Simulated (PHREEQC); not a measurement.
Part of a PHREEQC output (ion-association model, wateq4f.dat) (species under 1e-09 mol/kgw left out):

```
Initial solution 1.

-----------------------------Solution composition------------------------------

	Elements           Molality       Moles

	N(5)              1.900e-02   1.900e-02
	Na                4.400e-03   4.400e-03
	P                 4.400e-03   4.400e-03
	S(6)              1.400e-03   1.400e-03
	Zn                1.400e-03   1.400e-03

----------------------------Description of solution----------------------------

                                       pH  =   1.862      Charge balance
                                       pe  =   4.000
                        Activity of water  =   0.999
                 Ionic strength (mol/kgw)  =   2.468e-02
                       Mass of water (kg)  =   1.000e+00
                 Total alkalinity (eq/kg)  =  -1.900e-02
                       Temperature (°C)  =  25.00
                  Electrical balance (eq)  =  -6.158e-12
 Percent error, 100*(Cat-|An|)/(Cat+|An|)  =  -0.00
                               Iterations  =  10
                                  Total H  = 1.110402e+02
                                  Total O  = 5.558642e+01

----------------------------Distribution of species----------------------------

                                               Log       Log       Log    mole V
   Species          Molality    Activity  Molality  Activity     Gamma  cm³/mol

   H+              1.559e-02   1.375e-02    -1.807    -1.862    -0.055      0.00
   H2O             5.551e+01   9.992e-01     1.744    -0.000     0.000     18.07
N(5)          1.900e-02
   NO3-            1.900e-02   1.619e-02    -1.721    -1.791    -0.069     (0)
Na            4.400e-03
   Na+             4.391e-03   3.785e-03    -2.357    -2.422    -0.065     (0)
   NaSO4-          8.630e-06   7.470e-06    -5.064    -5.127    -0.063     (0)
P             4.400e-03
   H3PO4           2.795e-03   2.811e-03    -2.554    -2.551     0.002     (0)
   H2PO4-          1.605e-03   1.389e-03    -2.795    -2.857    -0.063     (0)
   HPO4-2          1.128e-08   6.273e-09    -7.948    -8.203    -0.255     (0)
S(6)          1.400e-03
   SO4-2           7.097e-04   3.938e-04    -3.149    -3.405    -0.256     (0)
   HSO4-           6.114e-04   5.264e-04    -3.214    -3.279    -0.065     (0)
   ZnSO4           6.950e-05   6.989e-05    -4.158    -4.156     0.002     (0)
   NaSO4-          8.630e-06   7.470e-06    -5.064    -5.127    -0.063     (0)
   Zn(SO4)2-2      4.089e-07   2.237e-07    -6.388    -6.650    -0.262     (0)
Zn            1.400e-03
   Zn+2            1.330e-03   7.571e-04    -2.876    -3.121    -0.245     (0)
   ZnSO4           6.950e-05   6.989e-05    -4.158    -4.156     0.002     (0)
   Zn(SO4)2-2      4.089e-07   2.237e-07    -6.388    -6.650    -0.262     (0)

------------------------------Saturation indices-------------------------------

  Phase               SI** log IAP   log K(298 K,   1 atm)

  Bianchite        -4.76     -6.53   -1.76  ZnSO4:6H2O
  Goslarite        -4.57     -6.53   -1.96  ZnSO4:7H2O
  H2(g)           -11.72    -14.87   -3.15  H2
  H2O(g)           -1.51     -0.00    1.51  H2O
  Mirabilite       -7.14     -8.25   -1.11  Na2SO4:10H2O
  O2(g)           -59.74    -62.63   -2.89  O2
  Thenardite       -8.07     -8.25   -0.18  Na2SO4
  Zincite(c)      -10.54      0.60   11.14  ZnO
  Zincosite        -9.54     -6.53    3.01  ZnSO4
  Zn(NO3)2:6H2O   -10.14     -6.70    3.44  Zn(NO3)2:6H2O
  Zn(OH)2-a       -11.85      0.60   12.45  Zn(OH)2
  Zn(OH)2-b       -11.15      0.60   11.75  Zn(OH)2
  Zn(OH)2-c       -11.60      0.60   12.20  Zn(OH)2
  Zn(OH)2-e       -10.90      0.60   11.50  Zn(OH)2
  Zn(OH)2-g       -11.11      0.60   11.71  Zn(OH)2
  Zn2(OH)2SO4     -13.42     -5.92    7.50  Zn2(OH)2SO4
  Zn3(PO4)2:4w    -14.70    -46.74  -32.04  Zn3(PO4)2:4H2O
  Zn3O(SO4)2      -31.47    -12.45   19.02  ZnO:2ZnSO4
  Zn4(OH)6SO4     -33.12     -4.72   28.40  Zn4(OH)6SO4
  ZnMetal         -36.88    -11.12   25.76  Zn
  ZnO(a)          -10.71      0.60   11.31  ZnO
  ZnSO4:H2O        -5.96     -6.53   -0.57  ZnSO4:H2O

**For a gas, SI = log10(fugacity). Fugacity = pressure * phi / 1 atm.
  For ideal gases, phi = 1.
```

Question: What share of the P does its main species hold, and what mean charge does dissolved P carry?

Answer: H3PO4 holds 64 % of the P; over all its species the charge per P is -0.36.

This is a speciation only: nothing precipitates in the calculation. Complexes and solids missing from the database can't appear. H3PO4, which wateq4f.dat lacks, is added to it with the constant of phreeqc.dat. The database has no phosphate complexes of Zn. Rows of some solids may be left out of the saturation table. The pe isn't typed and stays at its default of 4, so the indices of metals, sulfur and redox gases mean little.
